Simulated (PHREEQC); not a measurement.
A made-up water analysis in mmol/kgw, 15 °C, pH 8.59: Na 195; K 18.7; Ca 3.44; Mg 15.3; Cl 231; S(6) 6.55; Alkalinity (meq/kgw) 0.426; Ba 0.02; Si 0.0288.

Valence states are taken as typed.

All values are PHREEQC results (Pitzer model, pitzer.dat), not measurements.

No solid was allowed to form.

Problem. Order these C species by the share of C that they hold, largest first: HCO3-, CO2, CO3-2, MgCO3.

Solution. HCO3- (91 %), CO3-2 (5.3 %), MgCO3 (3.2 %), CO2 (0.44 %)

The pH is 8.59 and the ionic strength 0.273 mol/kgw. Examples of supersaturated solids here: Barite. Others may be too. Complexes and solids missing from the database can't appear.
